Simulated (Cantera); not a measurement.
**Stirred combustor or abatement burner**

A perfectly stirred reactor is fed with 3.10 % C2H4, 20.4 % O2, 76.5 % N2, at 1.01 bar; it is adiabatic with a 650 K inlet, and is followed from long to short residence time, starting on the burning branch (τ in s: 0.033, 0.016, 0.0074, 0.0035, 0.0017, 0.0008, 0.00038, 0.00018, 8.7e-05, 4.1e-05).

Model: GRI-Mech 3.0 (53 species, 325 reactions), integrated in Cantera. GRI-Mech 3.0 was tuned for natural gas; its chemistry of ethylene as a main component is partial and can be far from experiment.

| τ (s) | T (K) | x C2H4 | x O2 | x CH3 | x C2H | x CH4 |
|---|---|---|---|---|---|---|
| 0.033 | 1779 | 8.08e-6 | 0.110 | 5.74e-7 | 2.12e-9 | 7.69e-8 |
| 0.016 | 1771 | 1.20e-5 | 0.110 | 9.44e-7 | 3.05e-9 | 1.08e-7 |
| 0.0074 | 1758 | 1.83e-5 | 0.110 | 1.58e-6 | 4.36e-9 | 1.63e-7 |
| 0.0035 | 1739 | 2.80e-5 | 0.111 | 2.57e-6 | 5.99e-9 | 2.64e-7 |
| 0.0017 | 1713 | 4.32e-5 | 0.111 | 4.14e-6 | 7.93e-9 | 4.74e-7 |
| 0.00080 | 1675 | 7.16e-5 | 0.112 | 6.99e-6 | 1.04e-8 | 1.02e-6 |
| 0.00038 | 1624 | 0.000130 | 0.114 | 1.25e-5 | 1.34e-8 | 2.63e-6 |
| 0.00018 | 1554 | 0.000283 | 0.118 | 2.54e-5 | 1.81e-8 | 8.88e-6 |
| 8.7e-5 | 1445 | 0.00102 | 0.128 | 7.59e-5 | 2.94e-8 | 5.57e-5 |
| 4.1e-5 | 650 | 0.0310 | 0.204 | <1e-12 | <1e-12 | <1e-12 |
x: mole fraction; the columns are a selection and need not sum to one.
